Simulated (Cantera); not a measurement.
A perfectly stirred reactor is fed with C2H6 : O2 : N2 = 1 : 4.32 : 16.2 (molar parts), equivalence ratio 0.81, at 0.340 bar; it is adiabatic with a 600 K inlet, and is followed from long to short residence time, starting on the burning branch (τ in s: 0.14, 0.061, 0.027, 0.012, 0.0054, 0.0024, 0.0011, 0.00048, 0.00021, 9.5e-05, 4.2e-05, 1.9e-05, 8.4e-06).

Detailed kinetics in Cantera: GRI-Mech 3.0 (53 species, 325 reactions).

x: mole fraction; the columns are a selection and need not sum to one.

```json
[
 {"τ (s)": "0.14", "T (K)": "2198", "x C2H6": "2.84e-7", "x O2": "0.0387", "x HCO": "3.81e-8", "x CH2": "8.36e-8", "x C2H2": "4.17e-7", "x O": "0.00152"},
 {"τ (s)": "0.061", "T (K)": "2172", "x C2H6": "6.19e-7", "x O2": "0.0399", "x HCO": "8.68e-8", "x CH2": "1.56e-7", "x C2H2": "6.91e-7", "x O": "0.00202"},
 {"τ (s)": "0.027", "T (K)": "2134", "x C2H6": "1.30e-6", "x O2": "0.0414", "x HCO": "1.95e-7", "x CH2": "2.69e-7", "x C2H2": "1.00e-6", "x O": "0.00282"},
 {"τ (s)": "0.012", "T (K)": "2084", "x C2H6": "(withheld)", "x O2": "0.0430", "x HCO": "(withheld)", "x CH2": "(withheld)", "x C2H2": "(withheld)", "x O": "(withheld)"},
 {"τ (s)": "0.0054", "T (K)": "2029", "x C2H6": "5.38e-6", "x O2": "0.0448", "x HCO": "9.67e-7", "x CH2": "7.38e-7", "x C2H2": "1.73e-6", "x O": "0.00513"},
 {"τ (s)": "0.0024", "T (K)": "1971", "x C2H6": "(withheld)", "x O2": "0.0466", "x HCO": "(withheld)", "x CH2": "(withheld)", "x C2H2": "(withheld)", "x O": "(withheld)"},
 {"τ (s)": "0.0011", "T (K)": "1916", "x C2H6": "2.35e-5", "x O2": "0.0488", "x HCO": "4.60e-6", "x CH2": "2.18e-6", "x C2H2": "3.38e-6", "x O": "0.00735"},
 {"τ (s)": "0.00048", "T (K)": "1860", "x C2H6": "5.58e-5", "x O2": "0.0520", "x HCO": "1.05e-5", "x CH2": "4.34e-6", "x C2H2": "6.08e-6", "x O": "0.00766"},
 {"τ (s)": "0.00021", "T (K)": "1797", "x C2H6": "0.000161", "x O2": "0.0588", "x HCO": "2.53e-5", "x CH2": "1.04e-5", "x C2H2": "1.62e-5", "x O": "0.00633"},
 {"τ (s)": "9.5e-5", "T (K)": "600", "x C2H6": "0.0465", "x O2": "0.201", "x HCO": "<1e-12", "x CH2": "<1e-12", "x C2H2": "<1e-12", "x O": "<1e-12"},
 {"τ (s)": "4.2e-5", "T (K)": "600", "x C2H6": "0.0465", "x O2": "0.201", "x HCO": "<1e-12", "x CH2": "<1e-12", "x C2H2": "<1e-12", "x O": "<1e-12"},
 {"τ (s)": "1.9e-5", "T (K)": "600", "x C2H6": "0.0465", "x O2": "0.201", "x HCO": "<1e-12", "x CH2": "<1e-12", "x C2H2": "<1e-12", "x O": "<1e-12"},
 {"τ (s)": "8.4e-6", "T (K)": "600", "x C2H6": "0.0465", "x O2": "0.201", "x HCO": "<1e-12", "x CH2": "<1e-12", "x C2H2": "<1e-12", "x O": "<1e-12"}
]
```

**Question.** Fill in the missing entries.

**Answer.** 
- 0.012, x C2H6: 2.66e-6
- 0.012, x HCO: 4.38e-7
- 0.012, x CH2: 4.48e-7
- 0.012, x C2H2: 1.33e-6
- 0.012, x O: 0.00390
- 0.0024, x C2H6: 1.12e-5
- 0.0024, x HCO: 2.14e-6
- 0.0024, x CH2: 1.25e-6
- 0.0024, x C2H2: 2.32e-6
- 0.0024, x O: 0.00639
